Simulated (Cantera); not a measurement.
Standard-state values (1 bar) from the NASA 1993 polynomials, evaluated with Cantera. Values are per mole of reaction as written; species without (g) are pure solids or liquids, kept so even where they would boil at 1 bar.

Question: Between 448 and 798 K, where is each reaction favourable under standard conditions?
- Hg + NO(g) = N(g) + HgO

Answer: 
- Hg + NO(g) = N(g) + HgO: ΔG° is 319 kJ at 448 K and 338 kJ at 798 K; it stays positive (K < 1). ΔH° is 298 kJ and ΔS° -50 J/K at 798 K.
